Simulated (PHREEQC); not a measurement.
K2CO3 is added in steps, without added water, to 1 kg of water holding 2.2 mmol/kgw NaAsO2 and 0.047 mmol/kgw NH3, at 45 °C. The system is closed to oxygen. CO2 from the air is kept out. The run lets Arsenolite, Nahcolite, Natron precipitate or redissolve, and no other solid.

Base run: PHREEQC, ion-association model, wateq4f.dat. Each further column changes one thing. The table gives pH.

```
K2CO3 added (mol)   base  4e-05 mol/kgw CsOH added  NH3 from 4.7e-05 to 4.23e-05 mol/kgw  NaAsO2 replaced by NaOH at the same molality  no solid may form
-----------------  -----  ------------------------  ------------------------------------  --------------------------------------------  -----------------
0                   9.75                      9.79                                  9.75                                         10.72               9.75
0.0001833           9.86                      9.89                                  9.86                                         10.73               9.86
0.0003667           9.94                      9.97                                  9.94                                         10.73               9.94
0.0006417          10.04                     10.06                                 10.04                                         10.74              10.04
0.000825           10.09                     10.11                                 10.09                                         10.74              10.09
0.001008           10.13                     10.15                                 10.13                                         10.75              10.13
0.001192           10.16                     10.18                                 10.16                                         10.75              10.16
0.001375           10.20                     10.21                                 10.20                                         10.75              10.20
0.001558           10.22                     10.24                                 10.22                                         10.76              10.22
0.001833           10.26                     10.27                                 10.26                                         10.76              10.26
0.002017           10.28                     10.29                                 10.28                                         10.77              10.28
0.0022             10.30                     10.31                                 10.30                                         10.77              10.30
```

At this temperature some constants are extrapolated from 25 °C, and those without enthalpy data are left unchanged. Solids allowed in the column 'NaAsO2 replaced by NaOH at the same molality': Nahcolite, Natron.
